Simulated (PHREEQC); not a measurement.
Part of a PHREEQC output (ion-association model, wateq4f.dat) (species under 1e-09 mol/kgw left out):

```
Initial solution 1.

-----------------------------Solution composition------------------------------

	Elements           Molality       Moles

	F                 1.910e-01   1.910e-01
	N(-3)             4.900e-04   4.900e-04
	Na                6.900e-02   6.900e-02

----------------------------Description of solution----------------------------

                                       pH  =   2.924      Charge balance
                                       pe  =   4.000
                        Activity of water  =   0.996
                 Ionic strength (mol/kgw)  =   6.960e-02
                       Mass of water (kg)  =   1.000e+00
                 Total alkalinity (eq/kg)  =  -1.215e-01
                       Temperature (°C)  =  25.00
                  Electrical balance (eq)  =  -3.112e-13
 Percent error, 100*(Cat-|An|)/(Cat+|An|)  =  -0.00
                               Iterations  =   8
                                  Total H  = 1.111359e+02
                                  Total O  = 5.550622e+01

----------------------------Distribution of species----------------------------

                                               Log       Log       Log    mole V
   Species          Molality    Activity  Molality  Activity     Gamma  cm³/mol

   H+              1.419e-03   1.192e-03    -2.848    -2.924    -0.076      0.00
   H2O             5.551e+01   9.961e-01     1.744    -0.002     0.000     18.07
F             1.910e-01
   HF              7.476e-02   7.597e-02    -1.126    -1.119     0.007     (0)
   F-              5.389e-02   4.249e-02    -1.268    -1.372    -0.103     (0)
   HF2-            1.571e-02   1.239e-02    -1.804    -1.907    -0.103     (0)
   H2F2            1.480e-02   1.504e-02    -1.830    -1.823     0.007     (0)
   NaF             1.310e-03   1.331e-03    -2.883    -2.876     0.007     (0)
N(-3)         4.900e-04
   NH4+            4.900e-04   3.930e-04    -3.310    -3.406    -0.096     (0)
Na            6.900e-02
   Na+             6.769e-02   5.443e-02    -1.169    -1.264    -0.095     (0)
   NaF             1.310e-03   1.331e-03    -2.883    -2.876     0.007     (0)

------------------------------Saturation indices-------------------------------

  Phase               SI** log IAP   log K(298 K,   1 atm)

  H2(g)           -13.85    -17.00   -3.15  H2
  H2O(g)           -1.51     -0.00    1.51  H2O
  NH3(g)          -11.50     -9.73    1.77  NH3
  O2(g)           -55.50    -58.39   -2.89  O2

**For a gas, SI = log10(fugacity). Fugacity = pressure * phi / 1 atm.
  For ideal gases, phi = 1.
```

Problem. What share of the F does its main species hold, and what mean charge does dissolved F carry?

Solution. HF holds 39 % of the F; over all its species the charge per F is -0.36.

This is a speciation only: nothing precipitates in the calculation. Complexes and solids missing from the database can't appear. wateq4f.dat counts part of the HF as a dimer, H2F2, which phreeqc.dat doesn't know; its constant is uncertain. Rows of some solids may be left out of the saturation table. The pe isn't typed and stays at its default of 4, so the indices of metals, sulfur and redox gases mean little.
